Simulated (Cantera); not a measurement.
A freely propagating, adiabatic, planar premixed flame of 6.18 % C₂H₆, 19.7 % O₂, 74.2 % N₂, equivalence ratio 1.1, unburnt at 400 K and 4.93 atm; unity-Lewis-number transport, grid criteria slope 0.08 and curve 0.16, no radiation.

Detailed kinetics in Cantera: GRI-Mech 3.0 (53 species, 325 reactions). Unity Lewis numbers drop preferential diffusion, which matters most where H2 and H carry the flame. Burning velocities carry a grid error of a few per cent, more on coarse grids.

**Question.** Predict: laminar burning velocity; thermal thickness; peak x(HCN); peak x(H₂O₂).

**Answer.** laminar burning velocity: 35.3 cm/s
thermal thickness: 0.109 mm
peak x(HCN): 9.99e-6
peak x(H₂O₂): 0.000161
